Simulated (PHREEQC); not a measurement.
PHREEQC input (ion-association model, phreeqc.dat):

```
SOLUTION 1
  temp 25
  units mmol/kgw
  pH 7 charge
  K 20
  Si 0.00099
  B 0.063
END
```

Output (species under 1e-08 mol/kgw left out):

```
Initial solution 1.

-----------------------------Solution composition------------------------------

	Elements           Molality       Moles

	B                 6.300e-05   6.300e-05
	K                 2.000e-02   2.000e-02
	Si                9.900e-07   9.900e-07

----------------------------Description of solution----------------------------

                                       pH  =  12.233      Charge balance
                                       pe  =   4.000
    Specific Conductance (µS/cm,  25°C)  = 4924
                        Density (g/cm³)  =   0.99806
                               Volume (L)  =   1.00307
                        Activity of water  =   0.999
                 Ionic strength (mol/kgw)  =   2.000e-02
                       Mass of water (kg)  =   1.000e+00
                 Total alkalinity (eq/kg)  =   2.000e-02
                       Temperature (°C)  =  25.00
                  Electrical balance (eq)  =  -3.469e-17
 Percent error, 100*(Cat-|An|)/(Cat+|An|)  =  -0.00
                               Iterations  =  10
                                  Total H  = 1.110325e+02
                                  Total O  = 5.552635e+01

----------------------------Distribution of species----------------------------

                                               Log       Log       Log    mole V
   Species          Molality    Activity  Molality  Activity     Gamma  cm³/mol

   OH-             1.994e-02   1.728e-02    -1.700    -1.762    -0.062     -3.98
   H2O             5.551e+01   9.993e-01     1.744    -0.000     0.000     18.07
B             6.300e-05
   H2BO3-          6.294e-05   5.481e-05    -4.201    -4.261    -0.060     (0)
   H3BO3           5.549e-08   5.574e-08    -7.256    -7.254     0.002     39.23
K             2.000e-02
   K+              2.000e-02   1.735e-02    -1.699    -1.761    -0.062      9.10
Si            9.900e-07
   H3SiO4-         8.424e-07   7.323e-07    -6.075    -6.135    -0.061     28.08
   H2SiO4-2        1.448e-07   8.511e-08    -6.839    -7.070    -0.231     (0)

------------------------------Saturation indices-------------------------------

  Phase               SI** log IAP   log K(298 K,   1 atm)

  Chalcedony       -4.98     -8.54   -3.55  SiO2
  H2(g)           -32.51    -35.62   -3.10  H2
  H2O(g)           -1.50     -0.00    1.50  H2O
  O2(g)           -18.26    -21.15   -2.89  O2
  Quartz           -4.56     -8.54   -3.98  SiO2
  SiO2(a)          -5.82     -8.54   -2.71  SiO2

**For a gas, SI = log10(fugacity). Fugacity = pressure * phi / 1 atm.
  For ideal gases, phi = 1.
```

This is a speciation only: nothing precipitates in the calculation. Species that the database lacks are ignored. Rows of some solids may be left out of the saturation table. The pe isn't typed and stays at its default of 4, so the indices of metals, sulfur and redox gases mean little.
